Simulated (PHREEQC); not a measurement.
# Phosphoric acid bath

Solution (80 °C): 11 mmol/kgw H3PO4, 84 mmol/kgw HCl and 0.068 mmol/kgw H4SiO4. It is in equilibrium with CO2 at log p = -2 (atm). Otherwise closed; pH follows from the charge balance.

Computed with PHREEQC (ion-association model, wateq4f.dat).

| Property | Result |
|---|---|
| pH | 1.16 |
| ionic strength | 0.0848 mol/kgw |
| total alkalinity | -95.0 meq/kg |

```csv
species,molality,activity,log γ
H+,0.0848,0.0692,-0.088
Cl-,0.0840,0.0634,-0.122
H3PO4,0.0102,0.0104,0.008
H2PO4-,0.000757,0.000589,-0.109
CO2,0.000124,0.000126,0.008
H4SiO4,6.80e-5,6.93e-5,0.008
HPO4-2,1.92e-9,6.86e-10,-0.446
HCO3-,1.07e-9,8.35e-10,-0.109
```

No solid was allowed to form. H3PO4, which wateq4f.dat lacks, is added to it with the constant of phreeqc.dat. Away from 25 °C the constants follow the database's enthalpies or fits; those with neither stay at their 25 °C values.
